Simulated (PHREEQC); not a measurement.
Part of a PHREEQC output (ion-association model, wateq4f.dat) (species under 1e-09 mol/kgw left out):

```
Initial solution 1.

-----------------------------Solution composition------------------------------

	Elements           Molality       Moles

	Cl                1.189e-02   1.189e-02
	K                 9.400e-05   9.400e-05
	Ni                5.900e-03   5.900e-03

----------------------------Description of solution----------------------------

                                       pH  =   6.230      Charge balance
                                       pe  =   4.000
                        Activity of water  =   1.000
                 Ionic strength (mol/kgw)  =   1.758e-02
                       Mass of water (kg)  =   1.000e+00
                 Total alkalinity (eq/kg)  =   1.223e-14
                       Temperature (°C)  =  20.00
                  Electrical balance (eq)  =   1.297e-12
 Percent error, 100*(Cat-|An|)/(Cat+|An|)  =   0.00
                               Iterations  =   4
                                  Total H  = 1.110124e+02
                                  Total O  = 5.550622e+01

----------------------------Distribution of species----------------------------

                                               Log       Log       Log    mole V
   Species          Molality    Activity  Molality  Activity     Gamma  cm³/mol

   H+              6.579e-07   5.888e-07    -6.182    -6.230    -0.048      0.00
   OH-             1.318e-08   1.153e-08    -7.880    -7.938    -0.058     (0)
   H2O             5.551e+01   9.997e-01     1.744    -0.000     0.000     18.05
Cl            1.189e-02
   Cl-             1.179e-02   1.031e-02    -1.929    -1.987    -0.058     (0)
   NiCl+           1.016e-04   8.918e-05    -3.993    -4.050    -0.057     (0)
   NiCl2           3.326e-06   3.339e-06    -5.478    -5.476     0.002     (0)
K             9.400e-05
   K+              9.400e-05   8.226e-05    -4.027    -4.085    -0.058     (0)
Ni            5.900e-03
   Ni+2            5.794e-03   3.442e-03    -2.237    -2.463    -0.226     (0)
   NiCl+           1.016e-04   8.918e-05    -3.993    -4.050    -0.057     (0)
   NiCl2           3.326e-06   3.339e-06    -5.478    -5.476     0.002     (0)
   NiOH+           6.427e-07   5.643e-07    -6.192    -6.249    -0.057     (0)

------------------------------Saturation indices-------------------------------

  Phase               SI** log IAP   log K(293 K,   1 atm)

  Bunsenite        -2.75     10.00   12.75  NiO
  H2(g)           -20.46    -23.59   -3.13  H2
  H2O(g)           -1.64     -0.00    1.64  H2O
  Ni(OH)2          -0.42     10.00   10.42  Ni(OH)2
  O2(g)           -43.99    -46.85   -2.85  O2

**For a gas, SI = log10(fugacity). Fugacity = pressure * phi / 1 atm.
  For ideal gases, phi = 1.
```

Task: What share of the Ni does its main species hold, and what mean charge does dissolved Ni carry?

Result: Ni+2 holds 98 % of the Ni; over all its species the charge per Ni is 1.98.

No solid was allowed to form. Rows of some solids may be left out of the saturation table. The pe isn't typed and stays at its default of 4, so the indices of metals, sulfur and redox gases mean little.
